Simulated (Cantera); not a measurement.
Input: 1 mol Si₃N₄, 0.27 mol CO₂, 4.7 mol N₂.

Cantera equilibrium calculation (NASA polynomials, part measured and part estimated; ideal gas, pure solids and liquids). Candidate condensed phases: C, Si, SiC, SiO₂, Si₂N₂O, Si₃N₄; 34 gas species. Mutual solubility and eutectic melting of coexisting phases are not modelled. Kinetics and transport are ignored.

Question: What condenses at these points (T in K, P in Pa): (1500, 1.5); (1650, 4600); (1850, 1000000); (1650, 1.5); (1750, 0.10); (1650, 0.10); (1400, 1.5); (1450, 1.5)?

Answer: 
```csv
T (K),P in Pa,condensed phases,Si condensed (%)
1500,1.5,Si + SiC,82.3
1650,4600,SiC + Si₂N₂O + Si₃N₄,100.0
1850,1000000,C + Si₂N₂O + Si₃N₄,100.0
1650,1.5,Si + SiC,78.2
1750,0.10,gas only,0.0
1650,0.10,SiC,7.7
1400,1.5,SiC + Si₂N₂O + Si₃N₄,99.5
1450,1.5,Si + SiC + Si₂N₂O,95.9
```
